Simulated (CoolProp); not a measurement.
The fluid at 492.81 K and 1.53 MPa expands adiabatically to 0.331 MPa with isentropic efficiency 0.7. The same conditions are run with several fluids, on thermodynamics alone (safety and materials aside).

Values from CoolProp's reference Helmholtz-energy equation of state of each fluid (acetone: Lemmon 2006; propane: Lemmon 2009; R407C: Lemmon 2003; R141b: Lemmon 2006; R113: Marx 1992). Blends and air are pseudo-pure fits.

```json
[
 {"fluid": "acetone", "work (kJ/kg)": "(withheld)", "final temperature (K)": "440.5", "final density (kg/m³)": "5.52"},
 {"fluid": "propane", "work (kJ/kg)": "90.8", "final temperature (K)": "450.5", "final density (kg/m³)": "(withheld)"},
 {"fluid": "R407C", "work (kJ/kg)": "46.3", "final temperature (K)": "445.2", "final density (kg/m³)": "(withheld)"},
 {"fluid": "R141b", "work (kJ/kg)": "32.7", "final temperature (K)": "448.1", "final density (kg/m³)": "(withheld)"},
 {"fluid": "R113", "work (kJ/kg)": "20.1", "final temperature (K)": "(withheld)", "final density (kg/m³)": "17.1"}
]
```

Task: Some entries are withheld; supply them.

Result: 
- acetone, work (kJ/kg): 63.3
- propane, final density (kg/m³): 3.95
- R407C, final density (kg/m³): 7.80
- R141b, final density (kg/m³): 10.7
- R113, final temperature (K): 455.3
